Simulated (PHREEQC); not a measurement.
PHREEQC input (ion-association model, wateq4f.dat):

```
SOLUTION 1
  temp 25
  units mmol/kgw
  pH 7 charge
  Cl 30.47
  Cu(2) 15
  B 3.3
  F 13.2
  Na 0.47
  C(4) 1 CO2(g) 0
END
```

Output (species under 1e-12 mol/kgw left out):

```
Initial solution 1.

-----------------------------Solution composition------------------------------

	Elements           Molality       Moles

	B                 3.300e-03   3.300e-03
	C(4)              3.370e-02   3.370e-02  Equilibrium with CO2(g)
	Cl                3.047e-02   3.047e-02
	Cu(2)             1.500e-02   1.500e-02
	F                 1.320e-02   1.320e-02
	Na                4.700e-04   4.700e-04

----------------------------Description of solution----------------------------

                                       pH  =   2.537      Charge balance
                                       pe  =   4.000
                        Activity of water  =   0.998
                 Ionic strength (mol/kgw)  =   4.744e-02
                       Mass of water (kg)  =   1.000e+00
                 Total alkalinity (eq/kg)  =  -1.320e-02
                       Total CO2 (mol/kg)  =   3.370e-02
                       Temperature (°C)  =  25.00
                  Electrical balance (eq)  =   1.134e-12
 Percent error, 100*(Cat-|An|)/(Cat+|An|)  =   0.00
                               Iterations  =   8
                                  Total H  = 1.110226e+02
                                  Total O  = 5.557706e+01

----------------------------Distribution of species----------------------------

                                               Log       Log       Log    mole V
   Species          Molality    Activity  Molality  Activity     Gamma  cm³/mol

   H+              3.390e-03   2.902e-03    -2.470    -2.537    -0.068      0.00
   OH-             4.226e-12   3.445e-12   -11.374   -11.463    -0.089     (0)
   H2O             5.551e+01   9.985e-01     1.744    -0.001     0.000     18.07
B             3.300e-03
   BF4-            1.986e-03   1.599e-03    -2.702    -2.796    -0.094     (0)
   H3BO3           1.003e-03   1.014e-03    -2.999    -2.994     0.005     (0)
   BF3OH-          2.201e-04   1.772e-04    -3.657    -3.752    -0.094     (0)
   BF2(OH)2-       9.066e-05   7.298e-05    -4.043    -4.137    -0.094     (0)
   BF(OH)3-        3.820e-07   3.075e-07    -6.418    -6.512    -0.094     (0)
   H2BO3-          2.497e-10   2.010e-10    -9.603    -9.697    -0.094     (0)
C(4)          3.370e-02
   CO2             3.368e-02   3.405e-02    -1.473    -1.468     0.005     (0)
   CuHCO3+         2.214e-05   1.824e-05    -4.655    -4.739    -0.084     (0)
   HCO3-           6.266e-06   5.210e-06    -5.203    -5.283    -0.080     (0)
   CuCO3           3.125e-09   3.159e-09    -8.505    -8.500     0.005     (0)
   NaHCO3          1.125e-09   1.138e-09    -8.949    -8.944     0.005     (0)
Cl            3.047e-02
   Cl-             2.990e-02   2.441e-02    -1.524    -1.612    -0.088     (0)
   CuCl+           5.600e-04   4.590e-04    -3.252    -3.338    -0.086     (0)
   CuCl2           5.950e-06   6.016e-06    -5.225    -5.221     0.005     (0)
   CuCl3-          6.356e-10   5.210e-10    -9.197    -9.283    -0.086     (0)
Cu(2)         1.500e-02
   Cu+2            1.429e-02   6.987e-03    -1.845    -2.156    -0.311     (0)
   CuCl+           5.600e-04   4.590e-04    -3.252    -3.338    -0.086     (0)
   CuF+            1.175e-04   9.688e-05    -3.930    -4.014    -0.084     (0)
   CuHCO3+         2.214e-05   1.824e-05    -4.655    -4.739    -0.084     (0)
   CuCl2           5.950e-06   6.016e-06    -5.225    -5.221     0.005     (0)
   CuOH+           2.933e-08   2.404e-08    -7.533    -7.619    -0.086     (0)
   CuCO3           3.125e-09   3.159e-09    -8.505    -8.500     0.005     (0)
   CuCl3-          6.356e-10   5.210e-10    -9.197    -9.283    -0.086     (0)
   Cu2(OH)2+2      5.480e-10   2.529e-10    -9.261    -9.597    -0.336     (0)
   Cu(OH)2         1.709e-11   1.728e-11   -10.767   -10.762     0.005     (0)
F             1.320e-02
   HF              3.280e-03   3.316e-03    -2.484    -2.479     0.005     (0)
   BF4-            1.986e-03   1.599e-03    -2.702    -2.796    -0.094     (0)
   F-              9.350e-04   7.620e-04    -3.029    -3.118    -0.089     (0)
   BF3OH-          2.201e-04   1.772e-04    -3.657    -3.752    -0.094     (0)
   CuF+            1.175e-04   9.688e-05    -3.930    -4.014    -0.084     (0)
   BF2(OH)2-       9.066e-05   7.298e-05    -4.043    -4.137    -0.094     (0)
   H2F2            2.835e-05   2.866e-05    -4.547    -4.543     0.005     (0)
   HF2-            1.190e-05   9.696e-06    -4.925    -5.013    -0.089     (0)
   BF(OH)3-        3.820e-07   3.075e-07    -6.418    -6.512    -0.094     (0)
   NaF             1.684e-07   1.703e-07    -6.774    -6.769     0.005     (0)
Na            4.700e-04
   Na+             4.698e-04   3.883e-04    -3.328    -3.411    -0.083     (0)
   NaF             1.684e-07   1.703e-07    -6.774    -6.769     0.005     (0)
   NaHCO3          1.125e-09   1.138e-09    -8.949    -8.944     0.005     (0)

------------------------------Saturation indices-------------------------------

  Phase               SI** log IAP   log K(298 K,   1 atm)

  Atacamite        -5.65      1.69    7.34  Cu2(OH)3Cl
  Azurite         -10.64     -6.89    3.75  Cu3(OH)2(CO3)2
  CO2(g)           -0.00     -1.47   -1.47  CO2
  Cu(OH)2          -5.72      2.92    8.64  Cu(OH)2
  CuCO3            -5.60    -15.23   -9.63  CuCO3
  CuF2             -7.77     -8.39   -0.62  CuF2
  CuF2:2H2O        -3.84     -8.39   -4.55  CuF2:2H2O
  H2(g)           -13.07    -16.22   -3.15  H2
  H2O(g)           -1.51     -0.00    1.51  H2O
  Halite           -6.61     -5.02    1.58  NaCl
  Malachite        -7.13     -1.98    5.15  Cu2(OH)2CO3
  Melanothallite   -9.11     -5.38    3.73  CuCl2
  Nahcolite        -8.15     -8.69   -0.55  NaHCO3
  Natron          -18.59    -19.90   -1.31  Na2CO3:10H2O
  O2(g)           -57.04    -59.93   -2.89  O2
  Tenorite         -4.70      2.92    7.62  CuO
  Thermonatrite   -20.02    -19.90    0.12  Na2CO3:H2O
  Trona           -27.80    -28.59   -0.80  NaHCO3:Na2CO3:2H2O

**For a gas, SI = log10(fugacity). Fugacity = pressure * phi / 1 atm.
  For ideal gases, phi = 1.
```

Precipitation was switched off in this run. Complexes and solids missing from the database can't appear. Real BF4- forms and hydrolyses slowly; the run takes it at equilibrium. Rows of some solids may be left out of the saturation table. The pe isn't typed and stays at its default of 4, so the indices of metals, sulfur and redox gases mean little.
